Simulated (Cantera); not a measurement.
Premixed flame

A freely propagating, adiabatic, planar premixed flame of 9.35 % C2H4, 23.4 % O2, 67.3 % N2, equivalence ratio 1.2, unburnt at 698 K and 4.24 atm; mixture-averaged transport, grid criteria slope 0.08 and curve 0.16, no radiation.

Detailed kinetics in Cantera: GRI-Mech 3.0 (53 species, 325 reactions). GRI-Mech 3.0 was tuned for natural gas; its chemistry of ethylene as a main component is partial and can be far from experiment. Burning velocities carry a grid error of a few per cent, more on coarse grids.

```csv
z (mm),T (K),u (m/s),x C2H4,x O2,x NO2,x H2O,x NO,x CH2CO
-0.136,698,4.01,0.0934,0.234,<1e-8,2.12e-6,<1e-8,<1e-8
-0.0904,698,4.02,0.0933,0.233,<1e-8,4.08e-5,<1e-8,4.78e-8
-0.0678,699,4.03,0.0932,0.233,<1e-8,0.000189,<1e-8,3.91e-7
-0.0452,710,4.11,0.0924,0.231,<1e-8,0.00157,1.89e-8,8.88e-6
-0.0226,937,5.53,0.0813,0.208,1.08e-7,0.0203,6.52e-7,0.000658
-0.0113,1392,8.43,0.0531,0.161,9.01e-8,0.0540,3.36e-6,0.00396
0,1878,11.7,0.0182,0.105,3.68e-8,0.0912,1.14e-5,0.00567
0.0113,2205,14.0,0.00263,0.0630,1.42e-8,0.116,2.84e-5,0.00249
0.0226,2355,15.0,0.000170,0.0394,1.49e-8,0.127,5.13e-5,0.000539
0.0452,2436,15.4,2.30e-7,0.0225,2.52e-8,0.131,8.59e-5,9.64e-6
0.0904,2506,15.7,<1e-8,0.0159,3.26e-8,0.130,0.000119,<1e-8
0.181,2591,16.1,<1e-8,0.0129,4.57e-8,0.133,0.000173,<1e-8
0.362,2682,16.6,<1e-8,0.0102,7.26e-8,0.139,0.000280,<1e-8
```
x: mole fraction of selected species; z is measured from the peak of heat release.

```
Item                          Value
------------------------  ---------
laminar burning velocity   401 cm/s
thermal thickness         0.0452 mm
peak x(CH2CO)               0.00593
grid points                     169
```
